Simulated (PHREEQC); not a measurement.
PHREEQC input (ion-association model, phreeqc.dat):

```
SOLUTION 1
  temp 45
  units mol/kgw
  pH 7 charge
  B 0.087
  Cl 3.4e-05
  Li 3.4e-05
END
```

Output (species under 1e-12 mol/kgw left out):

```
Initial solution 1.

-----------------------------Solution composition------------------------------

	Elements           Molality       Moles

	B                 8.700e-02   8.700e-02
	Cl                3.400e-05   3.400e-05
	Li                3.400e-05   3.400e-05

----------------------------Description of solution----------------------------

                                       pH  =   5.076      Charge balance
                                       pe  =   4.000
    Specific Conductance (µS/cm,  45°C)  = 10
                        Density (g/cm³)  =   0.99208
                               Volume (L)  =   1.01341
                        Activity of water  =   0.999
                 Ionic strength (mol/kgw)  =   4.246e-05
                       Mass of water (kg)  =   1.000e+00
                 Total alkalinity (eq/kg)  =   2.141e-20
                       Temperature (°C)  =  45.00
                  Electrical balance (eq)  =  -2.650e-20
 Percent error, 100*(Cat-|An|)/(Cat+|An|)  =  -0.00
                               Iterations  =   8
                                  Total H  = 1.112734e+02
                                  Total O  = 5.576722e+01

----------------------------Distribution of species----------------------------

                                               Log       Log       Log    mole V
   Species          Molality    Activity  Molality  Activity     Gamma  cm³/mol

   H+              8.463e-06   8.398e-06    -5.072    -5.076    -0.003      0.00
   OH-             4.835e-09   4.797e-09    -8.316    -8.319    -0.003     -3.80
   H2O             5.551e+01   9.985e-01     1.744    -0.001     0.000     18.19
B             8.700e-02
   H3BO3           8.699e-02   8.699e-02    -1.061    -1.061     0.000     40.43
   H2BO3-          8.459e-06   8.392e-06    -5.073    -5.076    -0.003     (0)
Cl            3.400e-05
   Cl-             3.400e-05   3.373e-05    -4.469    -4.472    -0.003     18.25
Li            3.400e-05
   Li+             3.400e-05   3.373e-05    -4.469    -4.472    -0.003     -1.92

------------------------------Saturation indices-------------------------------

  Phase               SI** log IAP   log K(318 K,   1 atm)

  H2(g)           -18.25    -21.38   -3.13  H2
  H2O(g)           -1.03     -0.00    1.03  H2O
  O2(g)           -40.56    -43.57   -3.01  O2

**For a gas, SI = log10(fugacity). Fugacity = pressure * phi / 1 atm.
  For ideal gases, phi = 1.
```

This is a speciation only: nothing precipitates in the calculation. Complexes and solids missing from the database can't appear. Away from 25 °C the constants follow the database's enthalpies or fits; those with neither stay at their 25 °C values. Rows of some solids may be left out of the saturation table. The pe isn't typed and stays at its default of 4, so the indices of metals, sulfur and redox gases mean little. The printed conductance leaves out ions that have no diffusion coefficient in the database. Solids whose constants lack an enthalpy keep their 25 °C log K in the table.
